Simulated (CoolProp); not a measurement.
The fluid at 298.15 K and 0.217 MPa is compressed adiabatically to 0.446 MPa with isentropic efficiency 0.85. The same conditions are run with several fluids, on thermodynamics alone (safety and materials aside).

Computed with CoolProp (reference Helmholtz-energy equation of state of each fluid (isobutene: Lemmon 2005; chlorine: Thol 2021; fluoroethane (R161): Wu 2012; CHF3 (R23): Penoncello 2003; C2F6 (R116): Lemmon 2006)).

Rank isobutene, chlorine, fluoroethane (R161), CHF3 (R23), C2F6 (R116) by work (kJ/kg), highest first.

fluoroethane (R161) (44.1), isobutene (35.8), chlorine (31.5), CHF3 (R23) (31.2), C2F6 (R116) (15.2)

| fluid | final temperature (K) | final density (kg/m³) |
|---|---|---|
| isobutene | 324.0 | 10.3 |
| chlorine | 364.7 | 10.7 |
| fluoroethane (R161) | 334.9 | 8.08 |
| CHF3 (R23) | 340.6 | 11.3 |
| C2F6 (R116) | 318.9 | 24.1 |
